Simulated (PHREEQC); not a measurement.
PHREEQC input (ion-association model, phreeqc.dat):

```
SOLUTION 1
  temp 25
  units mmol/kgw
  pH 7 charge
  F 6.6
  P 0.37
  K 0.74
END
```

Output (species under 1e-10 mol/kgw left out):

```
Initial solution 1.

-----------------------------Solution composition------------------------------

	Elements           Molality       Moles

	F                 6.600e-03   6.600e-03
	K                 7.400e-04   7.400e-04
	P                 3.700e-04   3.700e-04

----------------------------Description of solution----------------------------

                                       pH  =   2.808      Charge balance
                                       pe  =   4.000
    Specific Conductance (µS/cm,  25°C)  = 720
                        Density (g/cm³)  =   0.99717
                               Volume (L)  =   1.00304
                        Activity of water  =   1.000
                 Ionic strength (mol/kgw)  =   2.375e-03
                       Mass of water (kg)  =   1.000e+00
                 Total alkalinity (eq/kg)  =  -6.230e-03
                       Temperature (°C)  =  25.00
                  Electrical balance (eq)  =  -9.320e-16
 Percent error, 100*(Cat-|An|)/(Cat+|An|)  =  -0.00
                               Iterations  =   8
                                  Total H  = 1.110194e+02
                                  Total O  = 5.550770e+01

----------------------------Distribution of species----------------------------

                                               Log       Log       Log    mole V
   Species          Molality    Activity  Molality  Activity     Gamma  cm³/mol

   H+              1.635e-03   1.555e-03    -2.787    -2.808    -0.022      0.00
   H2O             5.551e+01   9.998e-01     1.744    -0.000     0.000     18.07
F             6.600e-03
   HF              4.494e-03   4.497e-03    -2.347    -2.347     0.000     12.50
   F-              2.036e-03   1.928e-03    -2.691    -2.715    -0.024     -1.30
   HF2-            3.510e-05   3.327e-05    -4.455    -4.478    -0.023     22.08
K             7.400e-04
   K+              7.400e-04   7.010e-04    -3.131    -3.154    -0.023      9.02
P             3.700e-04
   H2PO4-          3.040e-04   2.884e-04    -3.517    -3.540    -0.023     33.23
   H3PO4           6.599e-05   6.603e-05    -4.181    -4.180     0.000     47.41
   HPO4-2          1.423e-08   1.152e-08    -7.847    -7.939    -0.092      6.77

------------------------------Saturation indices-------------------------------

  Phase               SI** log IAP   log K(298 K,   1 atm)

  H2(g)           -13.67    -16.77   -3.10  H2
  H2O(g)           -1.50     -0.00    1.50  H2O
  O2(g)           -55.95    -58.85   -2.89  O2

**For a gas, SI = log10(fugacity). Fugacity = pressure * phi / 1 atm.
  For ideal gases, phi = 1.
```

This is a speciation only: nothing precipitates in the calculation. Rows of some solids may be left out of the saturation table. The pe isn't typed and stays at its default of 4, so the indices of metals, sulfur and redox gases mean little.
